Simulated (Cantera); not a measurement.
# Fe3O4 + H2O + O2 + HCl (chemical vapour transport)

Feed: 1 mol Fe3O4, 1.7 mol H2O, a varied amount of O2, 0.37 mol HCl, held at 1.00 bar.

Cantera equilibrium calculation (NASA polynomials, part measured and part estimated; ideal gas, pure solids and liquids). Candidate condensed phases: Fe, FeCl2, FeCl3, FeO, Fe(OH)2, Fe(OH)3, Fe2O3, Fe3O4, H2O; 22 gas species. Mutual solubility and eutectic melting of coexisting phases are not modelled. Condensed phases not in the tables: FeOCl. Kinetics and transport are ignored.

Question: Map the stable condensed phases over T = 873, 948, 1023, 1098, 1173, 1248, 1323, 1398, 1473, 1548, 1623, 1698 K and n(O2) in mol = 0.016, 0.024, 0.036, 0.054, 0.082, 0.12, 0.19, 0.28, 0.43, 0.64, 0.97, 1.5, 2.2.

Answer: 
```
T in K \ n(O2) in mol
         0.016 0.024 0.036 0.054 0.082  0.12  0.19  0.28  0.43  0.64  0.97   1.5   2.2
   1698      A     A     A     A     A     A     A     A     A     A     A     B     C
   1623      A     A     A     A     A     A     A     B     B     C     C     C     C
   1548      A     A     B     B     B     B     B     B     C     C     C     C     C
   1473      B     B     B     B     B     B     B     C     C     C     C     C     C
   1398      B     B     B     B     B     B     B     C     C     C     C     C     C
   1323      B     B     B     B     B     B     B     C     C     C     C     C     C
   1248      B     B     B     B     B     B     B     C     C     C     C     C     C
   1173      B     B     B     B     B     B     B     C     C     C     C     C     C
   1098      B     B     B     B     B     B     B     C     C     C     C     C     C
   1023      B     B     B     B     B     B     B     C     C     C     C     C     C
    948      B     B     B     B     B     B     B     C     C     C     C     C     C
    873      B     B     B     B     B     B     B     C     C     C     C     C     C
```
A: Fe3O4; B: Fe2O3 + Fe3O4; C: Fe2O3.
